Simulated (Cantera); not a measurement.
A perfectly stirred reactor is fed with 3.90 % C₂H₆, 0.914 % O₂, 95.2 % N₂, equivalence ratio 15, at 4880 Torr; it is held at 1575 K, and followed from long to short residence time.

Detailed kinetics in Cantera: GRI-Mech 3.0 (53 species, 325 reactions). GRI-Mech 3.0 stops at C3 and has no aromatics, soot or wall deposition, so with more carbon than oxygen in the feed, carbon stays in small species such as C2H2 where larger ones or solid carbon would form.

x: mole fraction; the columns are a selection and need not sum to one.

```csv
τ (s),x C₂H₆,x O₂,x N₂O,x H,x NO,x CO₂,x H₂O
2.6,7.35e-6,1.07e-5,3.74e-11,4.28e-6,5.60e-11,0.000289,0.00396
1.2,1.21e-5,2.27e-5,7.97e-11,4.34e-6,1.08e-10,0.000353,0.00509
0.51,[?],[?],1.75e-10,4.57e-6,2.30e-10,0.000397,0.00600
0.22,4.42e-5,0.000102,3.56e-10,5.09e-6,4.77e-10,0.000408,0.00649
0.099,8.08e-5,0.000184,6.49e-10,6.07e-6,9.07e-10,0.000393,0.00666
0.044,[?],[?],[?],[?],[?],[?],0.00661
0.019,0.000253,0.000480,1.76e-9,1.06e-5,2.70e-9,0.000323,0.00640
0.0085,0.000427,0.000706,2.59e-9,1.44e-5,4.13e-9,0.000290,0.00606
0.0037,0.000738,0.00102,3.66e-9,1.96e-5,5.96e-9,0.000262,0.00561
0.0017,0.00125,0.00141,4.83e-9,2.54e-5,7.84e-9,0.000239,0.00512
0.00073,0.00225,0.00198,6.17e-9,3.21e-5,9.74e-9,0.000214,0.00455
```

What belongs in the gaps?


- 0.51, x C₂H₆: 2.29e-5
- 0.51, x O₂: 5.02e-5
- 0.044, x C₂H₆: 0.000144
- 0.044, x O₂: 0.000306
- 0.044, x N₂O: 1.10e-9
- 0.044, x H: 7.78e-6
- 0.044, x NO: 1.62e-9
- 0.044, x CO₂: 0.000360
